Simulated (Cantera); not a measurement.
**Dilute partial oxidation**

An isothermal, constant-pressure homogeneous reactor starts with 0.477 % C₂H₆, 0.228 % O₂, 99.3 % N₂, at 975 K and 9750 Torr.

Cantera simulation using GRI-Mech 3.0 (53 species, 325 reactions); the numbers are that mechanism's predictions, not measurements. GRI-Mech 3.0 stops at C3 and has no aromatics, soot or wall deposition, so with more carbon than oxygen in the feed, carbon stays in small species such as C2H2 where larger ones or solid carbon would form. The pressure lies above the range GRI-Mech 3.0 was tuned for (to about 10 atm). Below about 1000 K GRI-Mech 3.0 lacks low-temperature oxidation paths.

```tsv
t (s)	x C₂H₆	x O₂	x CH₂CO	x NO	x CH₃
0.000300	0.00477	0.00228	<1e-12	<1e-12	7.38e-10
0.000784	0.00477	0.00228	<1e-12	<1e-12	1.07e-9
0.00205	0.00477	0.00228	<1e-12	<1e-12	1.14e-9
0.00536	0.00477	0.00228	<1e-12	<1e-12	1.11e-9
0.0140	0.00477	0.00228	<1e-12	<1e-12	1.05e-9
0.0366	0.00477	0.00228	1.15e-12	<1e-12	9.28e-10
0.0958	0.00476	0.00228	4.62e-11	<1e-12	7.32e-10
0.250	0.00474	0.00227	5.63e-9	<1e-12	4.92e-10
0.655	0.00417	0.00203	3.41e-6	<1e-12	1.21e-9
1.71	0.000977	9.64e-7	8.55e-5	<1e-12	6.65e-9
4.48	0.000829	3.85e-8	5.77e-5	<1e-12	3.41e-9
11.7	0.000625	4.72e-11	2.42e-5	<1e-12	2.00e-9
30.6	0.000448	<1e-12	3.41e-6	<1e-12	1.16e-9
80.0	0.000388	<1e-12	4.08e-8	<1e-12	1.07e-9
```
x: mole fraction; the columns are a selection and need not sum to one.

Equilibrium at this temperature and pressure: C₂H₆ 7.54e-7, O₂ <1e-12, CH₂CO 1.51e-10, NO <1e-12, CH₃ 3.97e-10 (gas phase only).
